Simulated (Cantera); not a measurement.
# Reactions in the system H-O-V

Source: NASA polynomial tables (part measured, part estimated), evaluated in Cantera. Values are per mole of reaction as written; species without (g) are pure solids or liquids, kept so even where they would boil at 1 bar. VO: taken at fixed stoichiometry.

2 VO₂(g) + H₂O(g) → V₂O₅ + H₂(g)

```csv
T (K),ΔH° (kJ),ΔS° (J/K),ΔG° (kJ),log10 K,condensed phases
300,-843.4,-457.9,-706.1,122.94,V₂O₅(s)
1225,-724.4,-310.4,-344.2,14.68,V₂O₅(l)
1325,-718.0,-305.3,-313.4,12.36,V₂O₅(l)
1425,-711.6,-300.7,-283.1,10.38,V₂O₅(l)
1525,-705.4,-296.5,-253.2,8.67,V₂O₅(l)
1625,-699.3,-292.6,-223.8,7.19,V₂O₅(l)
```

O₃(g) + 3 VO → 3 VO₂(g)

```tsv
T (K)	ΔH° (kJ)	ΔS° (J/K)	ΔG° (kJ)	log10 K
300	455.6	439.3	323.8	-56.37
1225	399.0	358.5	-40.2	1.71
1325	390.8	352.1	-75.7	2.98
1425	382.2	345.9	-110.6	4.05
1525	373.1	339.7	-144.9	4.96
1625	363.4	333.5	-178.5	5.74
```

VO₂(g) + 2 H₂O(g) → V + 4 OH(g)

| T (K) | ΔH° (kJ) | ΔS° (J/K) | ΔG° (kJ) | log10 K |
|---|---|---|---|---|
| 300 | 873.7 | 121.2 | 837.4 | -145.80 |
| 1225 | 891.6 | 151.7 | 705.8 | -30.10 |
| 1325 | 893.1 | 152.8 | 690.6 | -27.23 |
| 1425 | 894.5 | 153.9 | 675.3 | -24.75 |
| 1525 | 896.0 | 154.9 | 659.8 | -22.60 |
| 1625 | 897.6 | 155.9 | 644.3 | -20.71 |
